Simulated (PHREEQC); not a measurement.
A made-up water analysis in mmol/kgw, 25 °C, pH 6.4, pe 12.2:

| constituent | mmol/kgw |
|---|---|
| Na | 2.19 |
| K | 0.757 |
| Ca | 4.75 |
| Mg | 0.199 |
| Cl | 1.85 |
| S(6) | 0.343 |
| Alkalinity (meq/kgw) | 10.1 |
| Br | 0.185 |
| O(0) (counted as O atoms) | 0.00585 |
| Pb | 0.00335 |
| Ba | 0.02 |

Valence states are taken as typed.

All values are PHREEQC results (ion-association model, wateq4f.dat), not measurements.

Precipitation was switched off in this run.

What charge-balance error does the model give?

charge-balance error 0.3 %.

In which forms is S present?

SO4-2 74 %, CaSO4 23 %, MgSO4 1.2 % of the S.

Saturation is exceeded, for instance for Barite, Cerrusite; the values hold only as long as no solid forms. Complexes and solids missing from the database can't appear.
